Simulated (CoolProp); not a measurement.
The fluid at 293.15 K and 0.376 MPa flows at 5.4 m/s in a round tube of 50 mm bore and 45 µm roughness, fully developed (64/Re and Nu = 3.66 if laminar; Colebrook and Gnielinski if turbulent). The same conditions are run with several fluids, on thermodynamics alone (safety and materials aside).

The numbers come from the reference Helmholtz-energy equation of state of each fluid (normal hydrogen: Leachman 2009; oxygen: Schmidt 1985; R13: Platzer 1990; CHF3 (R23): Penoncello 2003; R125: Lemmon 2005) in CoolProp. The equations of Platzer and Polt are older, rougher fits.

**Question.** Rank normal hydrogen, oxygen, R13, CHF3 (R23), R125 by Reynolds number, highest first.

**Answer.** R125 (418000), R13 (319000), CHF3 (R23) (205000), oxygen (65700), normal hydrogen (9520)

```tsv
fluid	Darcy friction factor	pressure drop (Pa/m)	heat-transfer coefficient (W/(m² K))	mass flow (kg/h)
normal hydrogen	0.0326	2.95	107	11.8
oxygen	0.0229	33.0	80.3	189
R13	0.0201	98.2	166	639
CHF3 (R23)	0.0206	67.0	127	425
R125	0.0199	115	243	754
```

Transport values come from each fluid's own correlations; those of R13 are estimates that may be off by 10 % or more.
